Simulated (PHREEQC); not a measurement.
Part of a PHREEQC output (ion-association model, wateq4f.dat) (species under 1e-09 mol/kgw left out):

```
Initial solution 1.

-----------------------------Solution composition------------------------------

	Elements           Molality       Moles

	C(4)              2.600e-01   2.600e-01
	Cl                1.500e-04   1.500e-04
	K                 2.610e-01   2.610e-01

----------------------------Description of solution----------------------------

                                       pH  =   7.969      Charge balance
                                       pe  =   4.000
                        Activity of water  =   0.991
                 Ionic strength (mol/kgw)  =   2.660e-01
                       Mass of water (kg)  =   1.000e+00
                 Total alkalinity (eq/kg)  =   2.609e-01
                       Total CO2 (mol/kg)  =   2.600e-01
                       Temperature (°C)  =  87.00
                  Electrical balance (eq)  =   4.380e-12
 Percent error, 100*(Cat-|An|)/(Cat+|An|)  =   0.00
                               Iterations  =   5
                                  Total H  = 1.112633e+02
                                  Total O  = 5.628210e+01

----------------------------Distribution of species----------------------------

                                               Log       Log       Log    mole V
   Species          Molality    Activity  Molality  Activity     Gamma  cm³/mol

   OH-             4.653e-05   3.034e-05    -4.332    -4.518    -0.186     (0)
   H+              1.404e-08   1.074e-08    -7.853    -7.969    -0.116      0.00
   H2O             5.551e+01   9.911e-01     1.744    -0.004     0.000     18.63
C(4)          2.600e-01
   HCO3-           2.508e-01   1.760e-01    -0.601    -0.755    -0.154     (0)
   CO3-2           5.002e-03   1.211e-03    -2.301    -2.917    -0.616     (0)
   CO2             4.159e-03   4.421e-03    -2.381    -2.354     0.027     (0)
Cl            1.500e-04
   Cl-             1.500e-04   9.871e-05    -3.824    -4.006    -0.182     (0)
K             2.610e-01
   K+              2.610e-01   1.718e-01    -0.583    -0.765    -0.182     (0)

------------------------------Saturation indices-------------------------------

  Phase               SI** log IAP   log K(360 K,   1 atm)

  CO2(g)           -0.42     -2.35   -1.93  CO2
  H2(g)           -23.94    -27.31   -3.37  H2
  H2O(g)           -0.19     -0.00    0.18  H2O
  O2(g)           -18.09    -21.20   -3.11  O2

**For a gas, SI = log10(fugacity). Fugacity = pressure * phi / 1 atm.
  For ideal gases, phi = 1.
```

Task: What share of the C does its main species hold, and what mean charge does dissolved C carry?

Result: HCO3- holds 96 % of the C; over all its species the charge per C is -1.00.

No solid was allowed to form. Complexes and solids missing from the database can't appear. Away from 25 °C the constants follow the database's enthalpies or fits; those with neither stay at their 25 °C values. Rows of some solids may be left out of the saturation table. The pe isn't typed and stays at its default of 4, so the indices of metals, sulfur and redox gases mean little. Solids whose constants lack an enthalpy keep their 25 °C log K in the table.
